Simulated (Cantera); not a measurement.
Adiabatic ignition

An adiabatic, constant-pressure homogeneous reactor starts with 4.42 % C₂H₄, 20.1 % O₂, 75.5 % N₂, at 1775 K and 1.00 atm.

Cantera simulation using GRI-Mech 3.0 (53 species, 325 reactions); the numbers are that mechanism's predictions, not measurements. GRI-Mech 3.0 was tuned for natural gas; its chemistry of ethylene as a main component is partial and can be far from experiment.

```json
[
 {"t (s)": "1.00e-6", "T (K)": "1775", "x C₂H₄": "0.0441", "x O₂": "0.201", "x CH₄": "5.21e-10", "x C₂H₂": "2.09e-5", "x NO": "<1e-12", "x H₂": "2.10e-5", "x HO₂": "1.23e-7"},
 {"t (s)": "3.35e-6", "T (K)": "1775", "x C₂H₄": "0.0441", "x O₂": "0.201", "x CH₄": "4.20e-8", "x C₂H₂": "7.12e-5", "x NO": "<1e-12", "x H₂": "7.33e-5", "x HO₂": "3.35e-6"},
 {"t (s)": "1.12e-5", "T (K)": "1808", "x C₂H₄": "0.0338", "x O₂": "0.190", "x CH₄": "0.000114", "x C₂H₂": "0.00155", "x NO": "8.16e-9", "x H₂": "0.00424", "x HO₂": "0.00116"},
 {"t (s)": "3.77e-5", "T (K)": "2462", "x C₂H₄": "<1e-12", "x O₂": "0.0747", "x CH₄": "<1e-12", "x C₂H₂": "<1e-12", "x NO": "0.000101", "x H₂": "0.00839", "x HO₂": "5.80e-6"},
 {"t (s)": "0.000126", "T (K)": "2612", "x C₂H₄": "<1e-12", "x O₂": "0.0735", "x CH₄": "<1e-12", "x C₂H₂": "<1e-12", "x NO": "0.000698", "x H₂": "0.00696", "x HO₂": "6.30e-6"},
 {"t (s)": "0.000423", "T (K)": "2759", "x C₂H₄": "<1e-12", "x O₂": "0.0714", "x CH₄": "<1e-12", "x C₂H₂": "<1e-12", "x NO": "0.00359", "x H₂": "0.00522", "x HO₂": "9.42e-6"},
 {"t (s)": "0.00142", "T (K)": "2766", "x C₂H₄": "<1e-12", "x O₂": "0.0678", "x CH₄": "<1e-12", "x C₂H₂": "<1e-12", "x NO": "0.0113", "x H₂": "0.00503", "x HO₂": "9.48e-6"},
 {"t (s)": "0.00475", "T (K)": "2760", "x C₂H₄": "<1e-12", "x O₂": "0.0648", "x CH₄": "<1e-12", "x C₂H₂": "<1e-12", "x NO": "0.0180", "x H₂": "0.00502", "x HO₂": "9.08e-6"},
 {"t (s)": "0.0159", "T (K)": "2759", "x C₂H₄": "<1e-12", "x O₂": "0.0646", "x CH₄": "<1e-12", "x C₂H₂": "<1e-12", "x NO": "0.0185", "x H₂": "0.00502", "x HO₂": "9.05e-6"},
 {"t (s)": "0.0534", "T (K)": "2759", "x C₂H₄": "<1e-12", "x O₂": "0.0646", "x CH₄": "<1e-12", "x C₂H₂": "<1e-12", "x NO": "0.0185", "x H₂": "0.00502", "x HO₂": "9.05e-6"},
 {"t (s)": "0.179", "T (K)": "2759", "x C₂H₄": "<1e-12", "x O₂": "0.0646", "x CH₄": "<1e-12", "x C₂H₂": "<1e-12", "x NO": "0.0185", "x H₂": "0.00502", "x HO₂": "9.05e-6"},
 {"t (s)": "0.600", "T (K)": "2759", "x C₂H₄": "<1e-12", "x O₂": "0.0646", "x CH₄": "<1e-12", "x C₂H₂": "<1e-12", "x NO": "0.0185", "x H₂": "0.00502", "x HO₂": "9.05e-6"}
]
```
x: mole fraction; the columns are a selection and need not sum to one.

```json
{
  "time_of_steepest_temperature_rise": "15.1 µs",
  "temperature at 0.600 s": "2759 K",
  "equilibrium_temperature": "2759 K",
  "x(C₂H₄) at 0.600 s": "<1e-12 (gas-phase equilibrium <1e-12)",
  "x(O₂) at 0.600 s": "0.0646 (gas-phase equilibrium 0.0646)",
  "x(CH₄) at 0.600 s": "<1e-12 (gas-phase equilibrium <1e-12)"
}
```
